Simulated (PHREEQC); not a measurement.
Part of a PHREEQC output (ion-association model, phreeqc.dat) (species under 1e-09 mol/kgw left out):

```
Initial solution 1.

-----------------------------Solution composition------------------------------

	Elements           Molality       Moles

	Cl                2.600e-03   2.600e-03
	F                 1.770e-02   1.770e-02
	Si                1.800e-03   1.800e-03

----------------------------Description of solution----------------------------

                                       pH  =   2.197      Charge balance
                                       pe  =   4.000
    Specific Conductance (µS/cm,  25°C)  = 2486
                        Density (g/cm³)  =   0.99733
                               Volume (L)  =   1.00317
                        Activity of water  =   1.000
                 Ionic strength (mol/kgw)  =   8.716e-03
                       Mass of water (kg)  =   1.000e+00
                 Total alkalinity (eq/kg)  =  -2.030e-02
                       Temperature (°C)  =  25.00
                  Electrical balance (eq)  =  -3.816e-13
 Percent error, 100*(Cat-|An|)/(Cat+|An|)  =  -0.00
                               Iterations  =   9
                                  Total H  = 1.110256e+02
                                  Total O  = 5.550624e+01

----------------------------Distribution of species----------------------------

                                               Log       Log       Log    mole V
   Species          Molality    Activity  Molality  Activity     Gamma  cm³/mol

   H+              6.922e-03   6.352e-03    -2.160    -2.197    -0.037      0.00
   H2O             5.551e+01   9.997e-01     1.744    -0.000     0.000     18.07
Cl            2.600e-03
   Cl-             2.600e-03   2.357e-03    -2.585    -2.628    -0.043     18.13
F             1.770e-02
   HF              6.187e-03   6.199e-03    -2.209    -2.208     0.001     12.50
   SiF6-2          1.793e-03   1.226e-03    -2.746    -2.911    -0.165     42.80
   F-              7.184e-04   6.507e-04    -3.144    -3.187    -0.043     -1.26
   HF2-            1.706e-05   1.548e-05    -4.768    -4.810    -0.042     22.12
Si            1.800e-03
   SiF6-2          1.793e-03   1.226e-03    -2.746    -2.911    -0.165     42.80
   H4SiO4          6.533e-06   6.546e-06    -5.185    -5.184     0.001     52.08

------------------------------Saturation indices-------------------------------

  Phase               SI** log IAP   log K(298 K,   1 atm)

  Chalcedony       -1.63     -5.18   -3.55  SiO2
  H2(g)           -12.44    -15.54   -3.10  H2
  H2O(g)           -1.50     -0.00    1.50  H2O
  O2(g)           -58.40    -61.29   -2.89  O2
  Quartz           -1.20     -5.18   -3.98  SiO2
  SiO2(a)          -2.47     -5.18   -2.71  SiO2

**For a gas, SI = log10(fugacity). Fugacity = pressure * phi / 1 atm.
  For ideal gases, phi = 1.
```

### Question
What share of the F does its main species hold, and what mean charge does dissolved F carry?

### Answer
SiF6-2 holds 61 % of the F; over all its species the charge per F is -0.24.

Precipitation was switched off in this run. SiF6-2 is the database's only silicon fluoride. Rows of some solids may be left out of the saturation table. The pe isn't typed and stays at its default of 4, so the indices of metals, sulfur and redox gases mean little. The printed conductance leaves out ions that have no diffusion coefficient in the database.
